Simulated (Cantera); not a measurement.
An adiabatic, constant-volume homogeneous reactor starts with CH4 : CO : O2 : N2 = 1 : 0.15 : 4.61 : 21.2 (molar parts), at 1800 K and 10.0 bar. Integrator tolerance rtol = 1e-08.

Model: GRI-Mech 3.0 (53 species, 325 reactions), integrated in Cantera.

### Question
What does this change do: N2 21.2 to 14 parts?

### Answer
| quantity | before | after |
|---|---|---|
| time of steepest temperature rise | 16.1 µs | 12.4 µs |
| temperature at 0.200 s | 2678 K | 2869 K |
| equilibrium temperature | 2678 K | 2869 K |
| x(CH4) at 0.200 s | <1e-12 (gas-phase equilibrium <1e-12) | <1e-12 (gas-phase equilibrium <1e-12) |
| x(CO) at 0.200 s | 0.00316 (gas-phase equilibrium 0.00316) | 0.00759 (gas-phase equilibrium 0.00759) |
| x(O2) at 0.200 s | 0.0829 (gas-phase equilibrium 0.0829) | 0.111 (gas-phase equilibrium 0.111) |
| x(NO) at 0.200 s | 0.0192 (gas-phase equilibrium 0.0192) | 0.0276 (gas-phase equilibrium 0.0276) |
| x(H2O2) at 0.200 s | 7.72e-7 (gas-phase equilibrium 7.72e-7) | 1.70e-6 (gas-phase equilibrium 1.70e-6) |
| x(CH2O) at 0.200 s | 1.57e-11 (gas-phase equilibrium 1.57e-11) | 9.41e-11 (gas-phase equilibrium 9.41e-11) |

### Question
What does this change do: initial temperature 1800 to 1275 K?

### Answer
| quantity | before | after |
|---|---|---|
| time of steepest temperature rise | 16.1 µs | 1.67 ms |
| temperature at 0.200 s | 2678 K | 2292 K |
| equilibrium temperature | 2678 K | 2292 K |
| x(CH4) at 0.200 s | <1e-12 (gas-phase equilibrium <1e-12) | <1e-12 (gas-phase equilibrium <1e-12) |
| x(CO) at 0.200 s | 0.00316 (gas-phase equilibrium 0.00316) | 0.000374 (gas-phase equilibrium 0.000374) |
| x(O2) at 0.200 s | 0.0829 (gas-phase equilibrium 0.0829) | 0.0886 (gas-phase equilibrium 0.0886) |
| x(NO) at 0.200 s | 0.0192 (gas-phase equilibrium 0.0192) | 0.0100 (gas-phase equilibrium 0.0100) |
| x(H2O2) at 0.200 s | 7.72e-7 (gas-phase equilibrium 7.72e-7) | 4.00e-7 (gas-phase equilibrium 4.00e-7) |
| x(CH2O) at 0.200 s | 1.57e-11 (gas-phase equilibrium 1.57e-11) | <1e-12 (gas-phase equilibrium <1e-12) |

### Question
What does this change do: constant pressure in place of constant volume?

### Answer
```json
[
 {"quantity": "time of steepest temperature rise", "before": "16.1 µs", "after": "16.9 µs"},
 {"quantity": "temperature at 0.200 s", "before": "2678 K", "after": "2528 K"},
 {"quantity": "equilibrium temperature", "before": "2678 K", "after": "2528 K"},
 {"quantity": "x(CH4) at 0.200 s", "before": "<1e-12 (gas-phase equilibrium <1e-12)", "after": "<1e-12 (gas-phase equilibrium <1e-12)"},
 {"quantity": "x(CO) at 0.200 s", "before": "0.00316 (gas-phase equilibrium 0.00316)", "after": "0.00189 (gas-phase equilibrium 0.00189)"},
 {"quantity": "x(O2) at 0.200 s", "before": "0.0829 (gas-phase equilibrium 0.0829)", "after": "0.0852 (gas-phase equilibrium 0.0852)"},
 {"quantity": "x(NO) at 0.200 s", "before": "0.0192 (gas-phase equilibrium 0.0192)", "after": "0.0153 (gas-phase equilibrium 0.0153)"},
 {"quantity": "x(H2O2) at 0.200 s", "before": "7.72e-7 (gas-phase equilibrium 7.72e-7)", "after": "4.87e-7 (gas-phase equilibrium 4.87e-7)"},
 {"quantity": "x(CH2O) at 0.200 s", "before": "1.57e-11 (gas-phase equilibrium 1.57e-11)", "after": "3.96e-12 (gas-phase equilibrium 3.96e-12)"}
]
```
